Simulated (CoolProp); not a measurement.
A single-stage vapour-compression cycle with the fluid: evaporating at 231.15 K (dew point), condensing at 273.15 K (bubble point), superheat 5 K, subcooling 8 K, compressor efficiency 0.85, no pressure losses. The same conditions are run with several fluids, on thermodynamics alone (safety and materials aside).

Values from CoolProp's reference Helmholtz-energy equation of state of each fluid (R142b: Lemmon 2006; R124: de Vries 1995; nitrous oxide: Lemmon 2006; carbonyl sulfide: Lemmon 2006; R407C: Lemmon 2003; R1234ze(E): Thol 2016). Blends and air are pseudo-pure fits.

**Question.** Rank R142b, R124, nitrous oxide, carbonyl sulfide, R407C, R1234ze(E) by cooling COP, highest first.

**Answer.** R142b (4.25), R124 (4.22), R1234ze(E) (4.19), carbonyl sulfide (4.09), nitrous oxide (3.72), R407C (3.47)

| fluid | pressure ratio | discharge temperature (K) | refrigerating effect (kJ/kg) | volumetric capacity (kJ/m³) |
|---|---|---|---|---|
| R142b | 6.77 | 300.8 | 204 | 225 |
| R124 | 6.89 | 291.0 | 147 | 245 |
| nitrous oxide | 3.57 | 328.9 | 253 | 5570 |
| carbonyl sulfide | 4.46 | 337.0 | 265 | 1220 |
| R407C | 7.34 | 317.2 | 202 | 706 |
| R1234ze(E) | 6.57 | 289.4 | 169 | 329 |
